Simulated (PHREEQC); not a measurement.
PHREEQC input (ion-association model, phreeqc.dat):

```
SOLUTION 1
  temp 85
  units mmol/kgw
  pH 7 charge
  S(6) 8.35
  Al 0.3
END
```

Output:

```
Initial solution 1.

-----------------------------Solution composition------------------------------

	Elements           Molality       Moles

	Al                3.000e-04   3.000e-04
	S(6)              8.350e-03   8.350e-03

----------------------------Description of solution----------------------------

                                       pH  =   2.056      Charge balance
                                       pe  =   4.000
    Specific Conductance (µS/cm,  85°C)  = 9937
                        Density (g/cm³)  =   0.96915
                               Volume (L)  =   1.03269
                        Activity of water  =   1.000
                 Ionic strength (mol/kgw)  =   1.261e-02
                       Mass of water (kg)  =   1.000e+00
                 Total alkalinity (eq/kg)  =  -1.580e-02
                       Temperature (°C)  =  85.00
                  Electrical balance (eq)  =   8.760e-17
 Percent error, 100*(Cat-|An|)/(Cat+|An|)  =   0.00
                               Iterations  =  15
                                  Total H  = 1.110282e+02
                                  Total O  = 5.553962e+01

----------------------------Distribution of species----------------------------

                                               Log       Log       Log    mole V
   Species          Molality    Activity  Molality  Activity     Gamma  cm³/mol

   H+              9.835e-03   8.799e-03    -2.007    -2.056    -0.048      0.00
   OH-             4.151e-11   3.638e-11   -10.382   -10.439    -0.057     -4.77
   H2O             5.551e+01   9.997e-01     1.744    -0.000     0.000     18.60
Al            3.000e-04
   AlSO4+          2.193e-04   1.931e-04    -3.659    -3.714    -0.055     (0)
   Al+3            6.720e-05   2.468e-05    -4.173    -4.608    -0.435    -46.68
   Al(SO4)2-       1.132e-05   9.967e-06    -4.946    -5.001    -0.055     (0)
   AlOH+2          1.478e-06   9.004e-07    -5.830    -6.046    -0.215    -30.29
   AlHSO4+2        6.259e-07   3.731e-07    -6.204    -6.428    -0.225     (0)
   Al(OH)2+        3.679e-08   3.250e-08    -7.434    -7.488    -0.054     (0)
   Al(OH)3         1.022e-11   1.025e-11   -10.990   -10.989     0.001     (0)
   Al(OH)4-        1.248e-14   1.099e-14   -13.904   -13.959    -0.055     (0)
H(0)          6.648e-16
   H2              3.324e-16   3.334e-16   -15.478   -15.477     0.001     28.57
O(0)          0.000e+00
   O2              0.000e+00   0.000e+00   -45.308   -45.307     0.001     33.36
S(6)          8.350e-03
   HSO4-           5.966e-03   5.242e-03    -2.224    -2.281    -0.056     41.30
   SO4-2           2.142e-03   1.295e-03    -2.669    -2.888    -0.219     15.06
   AlSO4+          2.193e-04   1.931e-04    -3.659    -3.714    -0.055     (0)
   Al(SO4)2-       1.132e-05   9.967e-06    -4.946    -5.001    -0.055     (0)
   AlHSO4+2        6.259e-07   3.731e-07    -6.204    -6.428    -0.225     (0)

------------------------------Saturation indices-------------------------------

  Phase               SI** log IAP   log K(358 K,   1 atm)

  Al(OH)3(a)       -5.99      1.56    7.55  Al(OH)3
  Gibbsite         -3.75      1.56    5.31  Al(OH)3
  H2(g)           -12.35    -15.48   -3.12  H2
  H2O(g)           -0.25     -0.00    0.25  H2O
  O2(g)           -42.20    -45.31   -3.11  O2

**For a gas, SI = log10(fugacity). Fugacity = pressure * phi / 1 atm.
  For ideal gases, phi = 1.
```

Precipitation was switched off in this run. Away from 25 °C the constants follow the database's enthalpies or fits; those with neither stay at their 25 °C values. Rows of some solids may be left out of the saturation table. The pe isn't typed and stays at its default of 4, so the indices of metals, sulfur and redox gases mean little. Solids whose constants lack an enthalpy keep their 25 °C log K in the table.
